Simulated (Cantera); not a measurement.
Input (Python, Cantera) and output of one run.

```python
import numpy as np
import cantera as ct

gas_names = """
    N2O H2O NH3
""".split()
cond_names = """
    VO(s) VO(L) V2O4(I) V2O4(II) V2O4(L)
""".split()


# ... load() reads the species with a 1 bar reference pressure and builds the phases ...
species = {s.name: s for s in load("nasa_gas.yaml", gas_names) + load("nasa_condensed.yaml", cond_names)}
# Each term lists the table entries of one substance; the one whose range holds T is used.
reactions = {
    '4 VO + N2O(g) + 3 H2O(g) = 2 V2O4 + 2 NH3(g)':
        [(-4, ['VO(s)', 'VO(L)']), (-1, ['N2O']), (-3, ['H2O']), (2, ['V2O4(I)', 'V2O4(II)', 'V2O4(L)']), (2, ['NH3'])],
}


def pick(names, T):
    return next(species[n] for n in names if species[n].thermo.min_temp <= T <= species[n].thermo.max_temp)


results = []
for label, terms in reactions.items():
    print(label)
    print("     T/K   dH/kJ  dS/(J/K)   dG/kJ   log10 K")
    for T in [300, 1998, 2073, 2148, 2223, 2298, 2373, 2448]:
        used = [(nu, pick(names, T)) for nu, names in terms]
        dH = sum(nu * s.thermo.h(T) for nu, s in used) / 1e6
        dS = sum(nu * s.thermo.s(T) for nu, s in used) / 1e3
        dG = dH - T * dS / 1e3
        logK = -dG * 1e6 / (ct.gas_constant * T * np.log(10))
        results.append((label, T, dH, dS, dG, logK, [s.name for _, s in used]))
        print(f"{T:8g} {dH:8.1f} {dS:8.1f} {dG:8.1f} {logK:8.2f}")
```

Result:

```
4 VO + N2O(g) + 3 H2O(g) = 2 V2O4 + 2 NH3(g)
     T/K   dH/kJ  dS/(J/K)   dG/kJ   log10 K
     300   -575.3   -350.3   -470.2    81.87
    1998   -312.9   -155.9     -1.4     0.04
    2073   -526.3   -259.3     11.3    -0.28
    2148   -518.5   -255.6     30.6    -0.74
    2223   -510.8   -252.1     49.6    -1.17
    2298   -503.1   -248.7     68.4    -1.55
    2373   -495.5   -245.4     86.9    -1.91
    2448   -487.8   -242.3    105.2    -2.25
```

Standard-state values (1 bar) from the NASA 1993 polynomials, evaluated with Cantera. VO: taken at fixed stoichiometry. Condensed species are held in their standard states even where they would react or evaporate.
